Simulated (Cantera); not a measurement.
Cantera run:

```python
import numpy as np
import cantera as ct

gas_names = """
    O2 N2
""".split()
cond_names = """
    Ti(a) TiN(s) TiO(a) TiO2(ru) Ti2O3(b) Ti3O5(b) Ti4O7(s)
""".split()


# ... load() reads the species with a 1 bar reference pressure and builds the phases ...
species = {s.name: s for s in load("nasa_gas.yaml", gas_names) + load("nasa_condensed.yaml", cond_names)}
T = 1150
g = {n: (s.thermo.h(T) - T * s.thermo.s(T)) / (ct.gas_constant * T * np.log(10)) for n, s in species.items()}
valid = cond_names  # the entries whose range holds T


def stable(la, lb):
    # potentials (over RT ln 10) of the two non-metals from log10 p(O2) and log10 p(N2) in bar
    mu = {}
    mu["O"] = (g["O2"] + la) / 2
    mu["N"] = (g["N2"] + lb) / 2
    cost = {}
    for n in valid:
        c = species[n].composition
        cost[n] = (g[n] - sum(c.get(e, 0) * m for e, m in mu.items())) / c["Ti"]
    return min(cost, key=cost.get)


results = []
for lb in [0, -1.5, -3, -4.5, -6, -7.5, -9, -10.5, -12]:
    row = [stable(la, lb) for la in [-38, -36.1, -34.3, -32.4, -30.6, -28.7, -26.9, -25, -23.1, -21.3, -19.4, -17.6, -15.7, -13.9, -12, -10.1, -8.3, -6.4, -4.6, -2.7, -0.9, 1]]
    results.append(row)
    print(f"{lb:6.1f}  " + " ".join(f"{valid.index(n):x}" for n in row))
print("key: " + ", ".join(f"{i:x} {n}" for i, n in enumerate(valid)))
```

It prints:

```
   0.0  1 1 1 1 1 1 1 1 1 3 3 3 3 3 3 3 3 3 3 3 3 3
  -1.5  1 1 1 1 1 1 1 1 3 3 3 3 3 3 3 3 3 3 3 3 3 3
  -3.0  1 1 1 1 1 1 1 1 3 3 3 3 3 3 3 3 3 3 3 3 3 3
  -4.5  1 1 1 1 1 1 1 5 3 3 3 3 3 3 3 3 3 3 3 3 3 3
  -6.0  1 1 1 1 1 1 1 5 3 3 3 3 3 3 3 3 3 3 3 3 3 3
  -7.5  1 1 1 1 1 1 4 5 3 3 3 3 3 3 3 3 3 3 3 3 3 3
  -9.0  1 1 1 1 1 1 4 5 3 3 3 3 3 3 3 3 3 3 3 3 3 3
 -10.5  1 1 1 1 1 4 4 5 3 3 3 3 3 3 3 3 3 3 3 3 3 3
 -12.0  1 1 1 1 1 4 4 5 3 3 3 3 3 3 3 3 3 3 3 3 3 3
key: 0 Ti(a), 1 TiN(s), 2 TiO(a), 3 TiO2(ru), 4 Ti2O3(b), 5 Ti3O5(b), 6 Ti4O7(s)
```

Standard-state values (1 bar) from the NASA 1993 polynomials, evaluated with Cantera. TiN, TiO: taken at fixed stoichiometry. Not in the tables: Magnéli phases beyond Ti4O7, Ti2N.
